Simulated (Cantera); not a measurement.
## Reactions in the system Hg-N-O

Cantera with NASA thermochemical tables; ideal gases at 1 bar, condensed phases pure. Values are per mole of reaction as written; species without (g) are pure solids or liquids, kept so even where they would boil at 1 bar.

Hg(g) + N2O(g) = HgO + N2(g)

```
T (K)  ΔH° (kJ)  ΔS° (J/K)  ΔG° (kJ)  log10 K
-----  --------  ---------  --------  -------
300      -233.7     -133.0    -193.8    33.75
575      -229.8     -123.8    -158.7    14.41
650      -228.7     -121.9    -149.4    12.01
725      -227.5     -120.2    -140.4    10.11
800      -226.4     -118.7    -131.4     8.58
875      -225.2     -117.3    -122.5     7.32
```
